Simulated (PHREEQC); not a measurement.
Part of a PHREEQC output (ion-association model, wateq4f.dat) (species under 1e-09 mol/kgw left out):

```
Initial solution 1.

-----------------------------Solution composition------------------------------

	Elements           Molality       Moles

	K                 2.880e-03   2.880e-03
	Na                1.400e-02   1.400e-02
	P                 9.600e-04   9.600e-04

----------------------------Description of solution----------------------------

                                       pH  =  12.267      Charge balance
                                       pe  =   4.000
                        Activity of water  =   0.999
                 Ionic strength (mol/kgw)  =   1.895e-02
                       Mass of water (kg)  =   1.000e+00
                 Total alkalinity (eq/kg)  =   1.592e-02
                       Temperature (°C)  =  20.00
                  Electrical balance (eq)  =  -6.028e-17
 Percent error, 100*(Cat-|An|)/(Cat+|An|)  =  -0.00
                               Iterations  =  11
                                  Total H  = 1.110272e+02
                                  Total O  = 5.552445e+01

----------------------------Distribution of species----------------------------

                                               Log       Log       Log    mole V
   Species          Molality    Activity  Molality  Activity     Gamma  cm³/mol

   OH-             1.440e-02   1.254e-02    -1.842    -1.902    -0.060     (0)
   H2O             5.551e+01   9.995e-01     1.744    -0.000     0.000     18.05
K             2.880e-03
   K+              2.879e-03   2.508e-03    -2.541    -2.601    -0.060     (0)
   KHPO4-          1.283e-06   1.128e-06    -5.892    -5.948    -0.056     (0)
Na            1.400e-02
   Na+             1.399e-02   1.226e-02    -1.854    -1.912    -0.058     (0)
   NaHPO4-         6.271e-06   5.512e-06    -5.203    -5.259    -0.056     (0)
P             9.600e-04
   PO4-3           5.632e-04   1.735e-04    -3.249    -3.761    -0.511     (0)
   HPO4-2          3.892e-04   2.307e-04    -3.410    -3.637    -0.227     (0)
   NaHPO4-         6.271e-06   5.512e-06    -5.203    -5.259    -0.056     (0)
   KHPO4-          1.283e-06   1.128e-06    -5.892    -5.948    -0.056     (0)
   H2PO4-          2.354e-09   2.069e-09    -8.628    -8.684    -0.056     (0)

------------------------------Saturation indices-------------------------------

  Phase               SI** log IAP   log K(293 K,   1 atm)

  H2(g)           -32.53    -35.66   -3.13  H2
  H2O(g)           -1.64     -0.00    1.64  H2O
  O2(g)           -19.85    -22.70   -2.85  O2

**For a gas, SI = log10(fugacity). Fugacity = pressure * phi / 1 atm.
  For ideal gases, phi = 1.
```

Task: What share of the P does its main species hold, and what mean charge does dissolved P carry?

Result: PO4-3 holds 59 % of the P; over all its species the charge per P is -2.58.

No solid was allowed to form. H3PO4, which wateq4f.dat lacks, is added to it with the constant of phreeqc.dat. Rows of some solids may be left out of the saturation table. The pe isn't typed and stays at its default of 4, so the indices of metals, sulfur and redox gases mean little.
